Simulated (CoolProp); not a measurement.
A single-stage vapour-compression cycle with R1234yf: evaporating at 203.15 K (dew point), condensing at 261.15 K (bubble point), superheat 5 K, subcooling 0 K, compressor efficiency 0.7, no pressure losses. Each further row changes one setting.

Values from CoolProp's reference Helmholtz-energy equation of state, Lemmon 2022.

| case | cooling COP | pressure ratio | discharge temperature (K) | refrigerating effect (kJ/kg) | volumetric capacity (kJ/m³) |
|---|---|---|---|---|---|
| as stated | 1.89 | 18.5 | 300.9 | 135 | 99.9 |
| evaporating temperature 208.15 K | 2.18 | 13.3 | ? | 139 | 139 |
| condensing temperature 256.15 K | ? | ? | ? | 141 | 105 |
| subcooling 5 K | 1.98 | 18.5 | 300.9 | 141 | 105 |
| superheat 15 K | 1.90 | 18.5 | ? | ? | ? |
| compressor efficiency 0.6 | 1.62 | 18.5 | 313.6 | 135 | 99.9 |

### Question
Fill in the missing entries.

### Answer

- evaporating temperature 208.15 K, discharge temperature (K): 296.1
- condensing temperature 256.15 K, cooling COP: 2.13
- condensing temperature 256.15 K, pressure ratio: 15.3
- condensing temperature 256.15 K, discharge temperature (K): 294.5
- superheat 15 K, discharge temperature (K): 312.1
- superheat 15 K, refrigerating effect (kJ/kg): 142
- superheat 15 K, volumetric capacity (kJ/m³): 100
